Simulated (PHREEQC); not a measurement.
Predominance of Fe at 25 °C: total Fe 2e-06 mol/kgw, in an inert sodium salt; pH is set by adding NaOH or an inert acid, and the ionic strength runs from 0.10 to 0.25 mol/kgw over the map. No CO2 enters from the air. The second axis is log10 of total F in mol/kgw; Fe is present as Fe(3), under 0.21 atm of O2. The run lets Hematite precipitate or redissolve, and no other solid.  Each point names the form that holds most of the Fe.

Computed with PHREEQC (ion-association model, wateq4f.dat).

```
log total F | pH from 1 to 13 in steps of 0.75
  -2.6 | C D D A A A A A A A A A A A A A A
 -2.93 | C C D A A A A A A A A A A A A A A
 -3.27 | C C A A A A A A A A A A A A A A A
  -3.6 | C C A A A A A A A A A A A A A A A
 -3.93 | B C A A A A A A A A A A A A A A A
 -4.27 | B A A A A A A A A A A A A A A A A
  -4.6 | B A A A A A A A A A A A A A A A A
 -4.93 | B A A A A A A A A A A A A A A A A
 -5.27 | B A A A A A A A A A A A A A A A A
  -5.6 | B A A A A A A A A A A A A A A A A
 -5.93 | B A A A A A A A A A A A A A A A A
 -6.27 | B A A A A A A A A A A A A A A A A
  -6.6 | B A A A A A A A A A A A A A A A A
```

Key: A = Hematite (solid), B = Fe+3, C = FeF+2, D = FeF2+.

Phases and species missing from the database can't appear, and slow reactions may keep a real system off this map. Fluoro complexes past AlF4- and FeF3 are missing from the database.
